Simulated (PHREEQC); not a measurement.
Part of a PHREEQC output (ion-association model, phreeqc.dat) (species under 1e-09 mol/kgw left out):

```
Initial solution 1.

-----------------------------Solution composition------------------------------

	Elements           Molality       Moles

	F                 2.690e-01   2.690e-01
	N(-3)             3.900e-02   3.900e-02
	Si                9.900e-04   9.900e-04

----------------------------Description of solution----------------------------

                                       pH  =   2.161      Charge balance
                                       pe  =   4.000
    Specific Conductance (µS/cm,  20°C)  = 5546
                        Density (g/cm³)  =   1.00070
                               Volume (L)  =   1.00537
                        Activity of water  =   0.995
                 Ionic strength (mol/kgw)  =   4.805e-02
                       Mass of water (kg)  =   1.000e+00
                 Total alkalinity (eq/kg)  =  -2.300e-01
                       Temperature (°C)  =  20.00
                  Electrical balance (eq)  =  -1.820e-13
 Percent error, 100*(Cat-|An|)/(Cat+|An|)  =  -0.00
                               Iterations  =  13
                                  Total H  = 1.113945e+02
                                  Total O  = 5.550622e+01

----------------------------Distribution of species----------------------------

                                               Log       Log       Log    mole V
   Species          Molality    Activity  Molality  Activity     Gamma  cm³/mol

   H+              8.064e-03   6.906e-03    -2.093    -2.161    -0.067      0.00
   H2O             5.551e+01   9.950e-01     1.744    -0.002     0.000     18.05
F             2.690e-01
   HF              1.989e-01   2.011e-01    -0.701    -0.697     0.005     12.26
   F-              2.603e-02   2.123e-02    -1.584    -1.673    -0.089     -1.22
   HF2-            1.905e-02   1.571e-02    -1.720    -1.804    -0.084     21.98
   SiF6-2          9.900e-04   4.670e-04    -3.004    -3.331    -0.326     42.90
N(-3)         3.900e-02
   NH4+            3.900e-02   3.141e-02    -1.409    -1.503    -0.094     17.94
   NH3             1.790e-09   1.809e-09    -8.747    -8.742     0.005     24.19
Si            9.900e-04
   SiF6-2          9.900e-04   4.670e-04    -3.004    -3.331    -0.326     42.90

------------------------------Saturation indices-------------------------------

  Phase               SI** log IAP   log K(293 K,   1 atm)

  Chalcedony      -11.43    -15.04   -3.61  SiO2
  H2(g)           -12.36    -15.45   -3.09  H2
  H2O(g)           -1.64     -0.00    1.63  H2O
  NH3(g)          -10.64     -8.74    1.90  NH3
  O2(g)           -60.27    -63.13   -2.85  O2
  Quartz          -10.98    -15.04   -4.06  SiO2
  SiO2(a)         -12.28    -15.04   -2.75  SiO2

**For a gas, SI = log10(fugacity). Fugacity = pressure * phi / 1 atm.
  For ideal gases, phi = 1.
```

What share of the F does its main species hold, and what mean charge does dissolved F carry?

HF holds 74 % of the F; over all its species the charge per F is -0.17.

This is a speciation only: nothing precipitates in the calculation. SiF6-2 is the database's only silicon fluoride. Rows of some solids may be left out of the saturation table. The pe isn't typed and stays at its default of 4, so the indices of metals, sulfur and redox gases mean little. The printed conductance leaves out ions that have no diffusion coefficient in the database.
